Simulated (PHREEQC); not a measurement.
PHREEQC input (ion-association model, phreeqc.dat):

```
SOLUTION 1
  temp 25
  units mol/kgw
  pH 7 charge
  S(6) 0.4563
  Al 0.0042
  Mg 0.12
  Na 0.44
END
```

Output (species under 1e-10 mol/kgw left out):

```
Initial solution 1.

-----------------------------Solution composition------------------------------

	Elements           Molality       Moles

	Al                4.200e-03   4.200e-03
	Mg                1.200e-01   1.200e-01
	Na                4.400e-01   4.400e-01
	S(6)              4.563e-01   4.563e-01

----------------------------Description of solution----------------------------

                                       pH  =   1.349      Charge balance
                                       pe  =   4.000
    Specific Conductance (µS/cm,  25°C)  = 46542
                        Density (g/cm³)  =   1.04375
                               Volume (L)  =   1.01289
                        Activity of water  =   0.984
                 Ionic strength (mol/kgw)  =   7.440e-01
                       Mass of water (kg)  =   1.000e+00
                 Total alkalinity (eq/kg)  =  -2.200e-01
                       Temperature (°C)  =  25.00
                  Electrical balance (eq)  =   2.776e-16
 Percent error, 100*(Cat-|An|)/(Cat+|An|)  =   0.00
                               Iterations  =  12
                                  Total H  = 1.112324e+02
                                  Total O  = 5.733142e+01

----------------------------Distribution of species----------------------------

                                               Log       Log       Log    mole V
   Species          Molality    Activity  Molality  Activity     Gamma  cm³/mol

   H+              5.957e-02   4.479e-02    -1.225    -1.349    -0.124      0.00
   H2O             5.551e+01   9.840e-01     1.744    -0.007     0.000     18.07
Al            4.200e-03
   AlSO4+          2.119e-03   1.358e-03    -2.674    -2.867    -0.193     (0)
   Al(SO4)2-       1.863e-03   1.193e-03    -2.730    -2.923    -0.193     (0)
   Al+3            2.014e-04   1.545e-05    -3.696    -4.811    -1.115    -40.18
   AlHSO4+2        1.664e-05   5.392e-06    -4.779    -5.268    -0.489     (0)
   AlOH+2          1.672e-08   3.371e-09    -7.777    -8.472    -0.696    -26.59
Mg            1.200e-01
   MgSO4           7.361e-02   8.737e-02    -1.133    -1.059     0.074      5.84
   Mg+2            4.639e-02   1.341e-02    -1.334    -1.873    -0.539    -20.36
Na            4.400e-01
   Na+             3.828e-01   2.754e-01    -0.417    -0.560    -0.143     -0.46
   NaSO4-          5.724e-02   3.836e-02    -1.242    -1.416    -0.174     21.62
S(6)          4.563e-01
   HSO4-           1.604e-01   1.210e-01    -0.795    -0.917    -0.122     41.00
   SO4-2           1.592e-01   2.779e-02    -0.798    -1.556    -0.758     17.65
   MgSO4           7.361e-02   8.737e-02    -1.133    -1.059     0.074      5.84
   NaSO4-          5.724e-02   3.836e-02    -1.242    -1.416    -0.174     21.62
   AlSO4+          2.119e-03   1.358e-03    -2.674    -2.867    -0.193     (0)
   Al(SO4)2-       1.863e-03   1.193e-03    -2.730    -2.923    -0.193     (0)
   AlHSO4+2        1.664e-05   5.392e-06    -4.779    -5.268    -0.489     (0)

------------------------------Saturation indices-------------------------------

  Phase               SI** log IAP   log K(298 K,   1 atm)

  Al(OH)3(a)      -11.59     -0.79   10.80  Al(OH)3
  Gibbsite         -8.90     -0.79    8.11  Al(OH)3
  H2(g)           -10.75    -13.85   -3.10  H2
  H2O(g)           -1.51     -0.01    1.50  H2O
  O2(g)           -61.81    -64.70   -2.89  O2

**For a gas, SI = log10(fugacity). Fugacity = pressure * phi / 1 atm.
  For ideal gases, phi = 1.
```

This is a speciation only: nothing precipitates in the calculation. The ionic strength is past about 0.7 mol/kgw, beyond the range of this activity model, so the values are rough. Complexes and solids missing from the database can't appear. Rows of some solids may be left out of the saturation table. The pe isn't typed and stays at its default of 4, so the indices of metals, sulfur and redox gases mean little.
